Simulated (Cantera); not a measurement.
A closed system holds: 1 mol CH3OH, 0.011 mol NH3, 2 mol H2, equilibrated at 0.0240 bar.

Method: chemical equilibrium by Gibbs-energy minimisation in Cantera with the NASA 1993 tables (ideal gas, pure condensed phases). Candidate condensed phases: C, C6H6, C7H8, C8H18, H2O; 136 gas species. Equilibrium is a limit: real reactors are often held back by kinetics, nucleation or transport.

Which condensed phases are stable at each of these points (T (K)): 973, 1023, 1073, 1123, 1173, 1223, 1273, 1323, 1373, 1423, 1473, 1523, 1573?


| T (K) | condensed phases | C condensed (%) |
|---|---|---|
| 973 | C(graphite) | 0.6 |
| 1023 | C(graphite) | 0.1 |
| 1073 | gas only | 0.0 |
| 1123 | gas only | 0.0 |
| 1173 | gas only | 0.0 |
| 1223 | gas only | 0.0 |
| 1273 | gas only | 0.0 |
| 1323 | gas only | 0.0 |
| 1373 | gas only | 0.0 |
| 1423 | gas only | 0.0 |
| 1473 | gas only | 0.0 |
| 1523 | gas only | 0.0 |
| 1573 | gas only | 0.0 |

From 973 K to 1023 K the condensed part is C(graphite). From 1073 K to 1573 K nothing is condensed.
